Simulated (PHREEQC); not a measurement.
0.72 g of hydrous ferric oxide (600 m²/g; 0.2 weak and 0.005 strong sites per Fe, Dzombak-Morel constants, diffuse double layer) in 1 kg of water with 0.1 mol/kgw of an inert sodium salt and 3.9e-05 mol/kgw NaAsO2 and 0.00032 mol/kgw NaH2PO4, at 25 °C; the pH is set by adding NaOH or the inert anion's acid. No oxygen is let in. No CO2 enters from the air. Precipitation was switched off in this run.

The series has 17 steps of pH, from 3 to 11.

The numbers come from PHREEQC with the ion-association model, wateq4f.dat.

Q: Near which pH is half of the P sorbed, and on which side is more sorbed?

A: Near pH 9.1, with more sorbed at lower pH.

Q: At which pH does the surface charge pass through zero?

A: Near pH 7.5.

H3PO4, which wateq4f.dat lacks, is added to it with the constant of phreeqc.dat. The oxide is taken as insoluble; below pH 4 it would dissolve.
